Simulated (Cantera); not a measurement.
Adiabatic ignition

An adiabatic, constant-volume homogeneous reactor starts with 9.51 % C2H4, 19.0 % O2, 71.5 % N2, equivalence ratio 1.5, at 1700 K and 760 Torr.

Detailed kinetics in Cantera: GRI-Mech 3.0 (53 species, 325 reactions). GRI-Mech 3.0 was tuned for natural gas; its chemistry of ethylene as a main component is partial and can be far from experiment. Above 3000 K some thermodynamic fits are extrapolated.

| t (s) | T (K) | P (bar) | x C2H4 | x O2 | x NO2 | x HCN | x CH3 | x CH2CO | x N2O |
|---|---|---|---|---|---|---|---|---|---|
| 2.00e-6 | 1700 | 1.01 | 0.0950 | 0.190 | <1e-12 | <1e-12 | 5.41e-7 | 7.67e-7 | 3.30e-12 |
| 7.19e-6 | 1700 | 1.01 | 0.0944 | 0.190 | <1e-12 | 1.14e-12 | 0.000113 | 0.000169 | 3.62e-10 |
| 2.58e-5 | 3158 | 2.16 | <1e-12 | 0.00673 | 1.68e-7 | 2.30e-8 | 4.49e-12 | <1e-12 | 5.38e-7 |
| 9.28e-5 | 3128 | 2.14 | <1e-12 | 0.00634 | 6.47e-7 | 4.24e-8 | 3.90e-12 | <1e-12 | 5.27e-7 |
| 0.000334 | 3121 | 2.14 | <1e-12 | 0.00583 | 1.03e-6 | 6.27e-8 | 4.05e-12 | <1e-12 | 5.95e-7 |
| 0.00120 | 3120 | 2.14 | <1e-12 | 0.00580 | 1.05e-6 | 6.38e-8 | 4.06e-12 | <1e-12 | 5.99e-7 |
| 0.00431 | 3120 | 2.14 | <1e-12 | 0.00580 | 1.05e-6 | 6.38e-8 | 4.06e-12 | <1e-12 | 5.99e-7 |
| 0.0155 | 3120 | 2.14 | <1e-12 | 0.00580 | 1.05e-6 | 6.38e-8 | 4.06e-12 | <1e-12 | 5.99e-7 |
| 0.0557 | 3120 | 2.14 | <1e-12 | 0.00580 | 1.05e-6 | 6.38e-8 | 4.06e-12 | <1e-12 | 5.99e-7 |
| 0.200 | 3120 | 2.14 | <1e-12 | 0.00580 | 1.05e-6 | 6.38e-8 | 4.06e-12 | <1e-12 | 5.99e-7 |
x: mole fraction; the columns are a selection and need not sum to one.

```yaml
time_of_steepest_temperature_rise: 14.5 µs
temperature at 0.200 s: 3120 K
equilibrium_temperature: 3120 K
x(C2H4) at 0.200 s: <1e-12 (gas-phase equilibrium <1e-12)
x(O2) at 0.200 s: 0.00580 (gas-phase equilibrium 0.00580)
x(NO2) at 0.200 s: 1.05e-6 (gas-phase equilibrium 1.05e-6)
```
